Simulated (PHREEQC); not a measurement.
PHREEQC input (ion-association model, wateq4f.dat):

```
SOLUTION 1
  temp 66
  units mmol/kgw
  pH 7 charge
  Cl 0.164
  Pb 0.082
  B 0.62
  F 2.48
  N(5) 0.38
  Cu(2) 0.19
END
```

Output:

```
Initial solution 1.

-----------------------------Solution composition------------------------------

	Elements           Molality       Moles

	B                 6.200e-04   6.200e-04
	Cl                1.640e-04   1.640e-04
	Cu(2)             1.900e-04   1.900e-04
	F                 2.480e-03   2.480e-03
	N(5)              3.800e-04   3.800e-04
	Pb                8.200e-05   8.200e-05

----------------------------Description of solution----------------------------

                                       pH  =   3.139      Charge balance
                                       pe  =   4.000
                        Activity of water  =   1.000
                 Ionic strength (mol/kgw)  =   1.565e-03
                       Mass of water (kg)  =   1.000e+00
                 Total alkalinity (eq/kg)  =  -2.480e-03
                       Temperature (°C)  =  66.00
                  Electrical balance (eq)  =  -1.023e-15
 Percent error, 100*(Cat-|An|)/(Cat+|An|)  =  -0.00
                               Iterations  =   7
                                  Total H  = 1.110167e+02
                                  Total O  = 5.550917e+01

----------------------------Distribution of species----------------------------

                                               Log       Log       Log    mole V
   Species          Molality    Activity  Molality  Activity     Gamma  cm³/mol

   H+              7.604e-04   7.269e-04    -3.119    -3.139    -0.020      0.00
   OH-             1.827e-10   1.741e-10    -9.738    -9.759    -0.021     (0)
   H2O             5.551e+01   9.999e-01     1.744    -0.000     0.000     18.38
B             6.200e-04
   H3BO3           5.958e-04   5.960e-04    -3.225    -3.225     0.000     (0)
   BF2(OH)2-       1.296e-05   1.235e-05    -4.887    -4.908    -0.021     (0)
   BF4-            7.247e-06   6.902e-06    -5.140    -5.161    -0.021     (0)
   BF3OH-          3.703e-06   3.527e-06    -5.431    -5.453    -0.021     (0)
   BF(OH)3-        2.518e-07   2.398e-07    -6.599    -6.620    -0.021     (0)
   H2BO3-          9.565e-10   9.109e-10    -9.019    -9.041    -0.021     (0)
Cl            1.640e-04
   Cl-             1.626e-04   1.549e-04    -3.789    -3.810    -0.021     (0)
   PbCl+           1.041e-06   9.924e-07    -5.983    -6.003    -0.021     (0)
   CuCl+           3.959e-07   3.774e-07    -6.402    -6.423    -0.021     (0)
   PbCl2           1.242e-10   1.243e-10    -9.906    -9.906     0.000     (0)
   CuCl2           4.635e-11   4.636e-11   -10.334   -10.334     0.000     (0)
   PbCl3-          2.004e-14   1.910e-14   -13.698   -13.719    -0.021     (0)
   CuCl3-          5.063e-17   4.827e-17   -16.296   -16.316    -0.021     (0)
   PbCl4-2         2.264e-18   1.870e-18   -17.645   -17.728    -0.083     (0)
   CuCl4-2         1.043e-22   8.634e-23   -21.982   -22.064    -0.082     (0)
Cu(2)         1.900e-04
   Cu+2            1.867e-04   1.549e-04    -3.729    -3.810    -0.081     (0)
   CuF+            2.852e-06   2.719e-06    -5.545    -5.566    -0.021     (0)
   CuCl+           3.959e-07   3.774e-07    -6.402    -6.423    -0.021     (0)
   CuOH+           2.236e-09   2.131e-09    -8.651    -8.671    -0.021     (0)
   Cu2(OH)2+2      8.625e-11   7.122e-11   -10.064   -10.147    -0.083     (0)
   CuCl2           4.635e-11   4.636e-11   -10.334   -10.334     0.000     (0)
   Cu(OH)2         6.124e-12   6.126e-12   -11.213   -11.213     0.000     (0)
   CuCl3-          5.063e-17   4.827e-17   -16.296   -16.316    -0.021     (0)
   Cu(OH)3-        5.327e-22   5.078e-22   -21.274   -21.294    -0.021     (0)
   CuCl4-2         1.043e-22   8.634e-23   -21.982   -22.064    -0.082     (0)
   Cu(OH)4-2       1.688e-31   1.394e-31   -30.773   -30.856    -0.083     (0)
F             2.480e-03
   HF              1.669e-03   1.670e-03    -2.777    -2.777     0.000     (0)
   F-              7.271e-04   6.929e-04    -3.138    -3.159    -0.021     (0)
   BF2(OH)2-       1.296e-05   1.235e-05    -4.887    -4.908    -0.021     (0)
   BF4-            7.247e-06   6.902e-06    -5.140    -5.161    -0.021     (0)
   HF2-            5.333e-06   5.082e-06    -5.273    -5.294    -0.021     (0)
   BF3OH-          3.703e-06   3.527e-06    -5.431    -5.453    -0.021     (0)
   CuF+            2.852e-06   2.719e-06    -5.545    -5.566    -0.021     (0)
   H2F2            1.487e-06   1.487e-06    -5.828    -5.828     0.000     (0)
   PbF+            8.510e-07   8.112e-07    -6.070    -6.091    -0.021     (0)
   BF(OH)3-        2.518e-07   2.398e-07    -6.599    -6.620    -0.021     (0)
   PbF2            1.147e-08   1.148e-08    -7.940    -7.940     0.000     (0)
   PbF3-           6.044e-11   5.761e-11   -10.219   -10.239    -0.021     (0)
   PbF4-2          2.314e-14   1.911e-14   -13.636   -13.719    -0.083     (0)
H(0)          5.223e-18
   H2              2.612e-18   2.613e-18   -17.583   -17.583     0.000     (0)
N(5)          3.800e-04
   NO3-            3.796e-04   3.617e-04    -3.421    -3.442    -0.021     (0)
   PbNO3+          3.694e-07   3.522e-07    -6.432    -6.453    -0.021     (0)
O(0)          0.000e+00
   O2              0.000e+00   0.000e+00   -45.582   -45.582     0.000     (0)
Pb            8.200e-05
   Pb+2            7.973e-05   6.583e-05    -4.098    -4.182    -0.083     (0)
   PbCl+           1.041e-06   9.924e-07    -5.983    -6.003    -0.021     (0)
   PbF+            8.510e-07   8.112e-07    -6.070    -6.091    -0.021     (0)
   PbNO3+          3.694e-07   3.522e-07    -6.432    -6.453    -0.021     (0)
   PbF2            1.147e-08   1.148e-08    -7.940    -7.940     0.000     (0)
   PbOH+           1.852e-09   1.766e-09    -8.732    -8.753    -0.021     (0)
   PbCl2           1.242e-10   1.243e-10    -9.906    -9.906     0.000     (0)
   PbF3-           6.044e-11   5.761e-11   -10.219   -10.239    -0.021     (0)
   Pb2OH+3         4.004e-12   2.602e-12   -11.398   -11.585    -0.187     (0)
   PbF4-2          2.314e-14   1.911e-14   -13.636   -13.719    -0.083     (0)
   PbCl3-          2.004e-14   1.910e-14   -13.698   -13.719    -0.021     (0)
   Pb(OH)2         9.446e-16   9.450e-16   -15.025   -15.025     0.000     (0)
   PbCl4-2         2.264e-18   1.870e-18   -17.645   -17.728    -0.083     (0)
   Pb3(OH)4+2      3.636e-22   3.002e-22   -21.439   -21.523    -0.083     (0)
   Pb(OH)3-        1.566e-23   1.493e-23   -22.805   -22.826    -0.021     (0)
   Pb(OH)4-2       5.696e-32   4.704e-32   -31.244   -31.328    -0.083     (0)

------------------------------Saturation indices-------------------------------

  Phase               SI** log IAP   log K(339 K,   1 atm)

  Atacamite        -7.70     -2.01    5.68  Cu2(OH)3Cl
  Cotunnite        -7.53    -11.80   -4.27  PbCl2
  Cu(OH)2          -4.82      2.47    7.29  Cu(OH)2
  Cu2(OH)3NO3      -9.35     -1.65    7.70  Cu2(OH)3NO3
  CuF2             -8.33    -10.13   -1.80  CuF2
  CuF2:2H2O        -5.26    -10.13   -4.87  CuF2:2H2O
  H2(g)           -14.28    -17.58   -3.31  H2
  H2O(g)           -0.58     -0.00    0.58  H2O
  Litharge         -9.17      2.10   11.27  PbO
  Massicot         -9.33      2.10   11.42  PbO
  Matlockite       -2.43    -11.15   -8.73  PbClF
  Melanothallite  -14.07    -11.43    2.64  CuCl2
  Minium          -44.02     20.56   64.58  Pb3O4
  O2(g)           -42.50    -45.58   -3.08  O2
  Pb(BO2)2        -11.45     -4.35    7.10  Pb(BO2)2
  Pb(OH)2          -4.81      2.10    6.91  Pb(OH)2
  Pb2O(OH)2       -22.01      4.19   26.20  PbO:Pb(OH)2
  Pb2O3           -42.57     18.47   61.04  Pb2O3
  PbF2             -3.00    -10.50   -7.50  PbF2
  PbMetal         -16.49    -12.18    4.31  Pb
  PbO:0.3H2O      -10.88      2.10   12.98  PbO:0.33H2O
  Plattnerite     -26.66     16.37   43.03  PbO2
  Tenorite         -3.80      2.47    6.27  CuO

**For a gas, SI = log10(fugacity). Fugacity = pressure * phi / 1 atm.
  For ideal gases, phi = 1.
```

This is a speciation only: nothing precipitates in the calculation. Species that the database lacks are ignored. At this temperature some constants are extrapolated from 25 °C, and those without enthalpy data are left unchanged. Real BF4- forms and hydrolyses slowly; the run takes it at equilibrium. Rows of some solids may be left out of the saturation table. The pe isn't typed and stays at its default of 4, so the indices of metals, sulfur and redox gases mean little. Solids whose constants lack an enthalpy keep their 25 °C log K in the table.
